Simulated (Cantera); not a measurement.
Input (Python, Cantera) and output of one run.

```python
import numpy as np
import cantera as ct

gas_names = """
    H2O2 H
""".split()
cond_names = """
    Sr(a) Sr(b) Sr(L) SrO(s) SrO(L)
""".split()


# ... load() reads the species with a 1 bar reference pressure and builds the phases ...
species = {s.name: s for s in load("nasa_gas.yaml", gas_names) + load("nasa_condensed.yaml", cond_names)}
# Each term lists the table entries of one substance; the one whose range holds T is used.
reactions = {
    '2 Sr + H2O2(g) = 2 H(g) + 2 SrO':
        [(-2, ['Sr(a)', 'Sr(b)', 'Sr(L)']), (-1, ['H2O2']), (2, ['H']), (2, ['SrO(s)', 'SrO(L)'])],
}


def pick(names, T):
    return next(species[n] for n in names if species[n].thermo.min_temp <= T <= species[n].thermo.max_temp)


results = []
for label, terms in reactions.items():
    print(label)
    print("     T/K   dH/kJ  dS/(J/K)   dG/kJ   log10 K")
    for T in [300, 1373, 1398, 1423, 1448, 1473, 1498, 1523, 1548, 1573, 1598, 1623]:
        used = [(nu, pick(names, T)) for nu, names in terms]
        dH = sum(nu * s.thermo.h(T) for nu, s in used) / 1e6
        dS = sum(nu * s.thermo.s(T) for nu, s in used) / 1e3
        dG = dH - T * dS / 1e3
        logK = -dG * 1e6 / (ct.gas_constant * T * np.log(10))
        results.append((label, T, dH, dS, dG, logK, [s.name for _, s in used]))
        print(f"{T:8g} {dH:8.1f} {dS:8.1f} {dG:8.1f} {logK:8.2f}")
```

It prints:

```
2 Sr + H2O2(g) = 2 H(g) + 2 SrO
     T/K   dH/kJ  dS/(J/K)   dG/kJ   log10 K
     300   -611.7     -3.8   -610.6   106.31
    1373   -599.2     25.6   -634.4    24.13
    1398   -598.8     26.0   -635.0    23.73
    1423   -598.3     26.3   -635.7    23.33
    1448   -597.9     26.6   -636.4    22.96
    1473   -597.4     26.9   -637.0    22.59
    1498   -597.0     27.2   -637.7    22.24
    1523   -596.5     27.5   -638.4    21.89
    1548   -596.1     27.8   -639.1    21.56
    1573   -595.6     28.1   -639.8    21.24
    1598   -595.2     28.3   -640.5    20.94
    1623   -594.7     28.6   -641.2    20.64
```

Standard-state values (1 bar) from the NASA 1993 polynomials, evaluated with Cantera. Condensed species are held in their standard states even where they would react or evaporate.
